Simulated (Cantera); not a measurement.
## Reactions in the system H-N-O-Sr

Standard-state values (1 bar) from the NASA 1993 polynomials, evaluated with Cantera. Values are per mole of reaction as written; species without (g) are pure solids or liquids, kept so even where they would boil at 1 bar.

8 O₃(g) + 6 NH₃(g) + 9 Sr ⇌ 6 NO(g) + 9 Sr(OH)₂

```json
[
 {"T (K)": "300", "ΔH° (kJ)": "-9031.1", "ΔS° (J/K)": "-1425.1", "ΔG° (kJ)": "-8603.6", "log10 K": "1497.99", "condensed phases": "Sr(s), Sr(OH)₂(s)"},
 {"T (K)": "848", "ΔH° (kJ)": "-8691.1", "ΔS° (J/K)": "-934.2", "ΔG° (kJ)": "-7898.9", "log10 K": "486.54", "condensed phases": "Sr(s), Sr(OH)₂(l)"},
 {"T (K)": "948", "ΔH° (kJ)": "-8632.3", "ΔS° (J/K)": "-868.6", "ΔG° (kJ)": "-7808.8", "log10 K": "430.25", "condensed phases": "Sr(s), Sr(OH)₂(l)"},
 {"T (K)": "1048", "ΔH° (kJ)": "-8648.1", "ΔS° (J/K)": "-881.5", "ΔG° (kJ)": "-7724.4", "log10 K": "384.99", "condensed phases": "Sr(l), Sr(OH)₂(l)"},
 {"T (K)": "1148", "ΔH° (kJ)": "-8598.5", "ΔS° (J/K)": "-836.2", "ΔG° (kJ)": "-7638.5", "log10 K": "347.55", "condensed phases": "Sr(l), Sr(OH)₂(l)"},
 {"T (K)": "1248", "ΔH° (kJ)": "-8549.9", "ΔS° (J/K)": "-795.6", "ΔG° (kJ)": "-7557.0", "log10 K": "316.29", "condensed phases": "Sr(l), Sr(OH)₂(l)"},
 {"T (K)": "1348", "ΔH° (kJ)": "-8502.7", "ΔS° (J/K)": "-759.2", "ΔG° (kJ)": "-7479.2", "log10 K": "289.81", "condensed phases": "Sr(l), Sr(OH)₂(l)"},
 {"T (K)": "1448", "ΔH° (kJ)": "-8457.2", "ΔS° (J/K)": "-726.7", "ΔG° (kJ)": "-7405.0", "log10 K": "267.12", "condensed phases": "Sr(l), Sr(OH)₂(l)"},
 {"T (K)": "1548", "ΔH° (kJ)": "-8413.5", "ΔS° (J/K)": "-697.5", "ΔG° (kJ)": "-7333.8", "log10 K": "247.46", "condensed phases": "Sr(l), Sr(OH)₂(l)"},
 {"T (K)": "1648", "ΔH° (kJ)": "-8371.9", "ΔS° (J/K)": "-671.4", "ΔG° (kJ)": "-7265.4", "log10 K": "230.28", "condensed phases": "Sr(l), Sr(OH)₂(l)"},
 {"T (K)": "1748", "ΔH° (kJ)": "-8332.4", "ΔS° (J/K)": "-648.1", "ΔG° (kJ)": "-7199.4", "log10 K": "215.13", "condensed phases": "Sr(l), Sr(OH)₂(l)"},
 {"T (K)": "1848", "ΔH° (kJ)": "-8295.1", "ΔS° (J/K)": "-627.4", "ΔG° (kJ)": "-7135.7", "log10 K": "201.69", "condensed phases": "Sr(l), Sr(OH)₂(l)"}
]
```
